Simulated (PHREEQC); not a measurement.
PHREEQC input (ion-association model, wateq4f.dat):

```
SOLUTION 1
  temp 20
  units mmol/kgw
  pH 7 charge
  S(-2) 25
END
```

Output (species under 1e-12 mol/kgw left out):

```
Initial solution 1.

-----------------------------Solution composition------------------------------

	Elements           Molality       Moles

	S(-2)             2.500e-02   2.500e-02

----------------------------Description of solution----------------------------

                                       pH  =   4.306      Charge balance
                                       pe  =   4.000
                        Activity of water  =   1.000
                 Ionic strength (mol/kgw)  =   4.978e-05
                       Mass of water (kg)  =   1.000e+00
                 Total alkalinity (eq/kg)  =   6.774e-18
                       Temperature (°C)  =  20.00
                  Electrical balance (eq)  =  -6.774e-18
 Percent error, 100*(Cat-|An|)/(Cat+|An|)  =  -0.00
                               Iterations  =   9
                                  Total H  = 1.110624e+02
                                  Total O  = 5.550622e+01

----------------------------Distribution of species----------------------------

                                               Log       Log       Log    mole V
   Species          Molality    Activity  Molality  Activity     Gamma  cm³/mol

   H+              4.978e-05   4.938e-05    -4.303    -4.306    -0.003      0.00
   OH-             1.385e-10   1.374e-10    -9.858    -9.862    -0.004     (0)
   H2O             5.551e+01   9.996e-01     1.744    -0.000     0.000     18.05
S(-2)         2.500e-02
   H2S             2.495e-02   2.495e-02    -1.603    -1.603     0.000     (0)
   HS-             4.978e-05   4.938e-05    -4.303    -4.306    -0.004     (0)

------------------------------Saturation indices-------------------------------

  Phase               SI** log IAP   log K(293 K,   1 atm)

  H2(g)           -16.61    -19.74   -3.13  H2
  H2O(g)           -1.64     -0.00    1.64  H2O
  H2S(g)           -0.66     -1.60   -0.94  H2S
  O2(g)           -51.69    -54.54   -2.85  O2
  Sulfur           10.06     -5.07  -15.12  S

**For a gas, SI = log10(fugacity). Fugacity = pressure * phi / 1 atm.
  For ideal gases, phi = 1.
```

Precipitation was switched off in this run. Complexes and solids missing from the database can't appear. The polysulfide entries of wateq4f.dat were taken out for this run. Rows of some solids may be left out of the saturation table. The pe isn't typed and stays at its default of 4, so the indices of metals, sulfur and redox gases mean little.
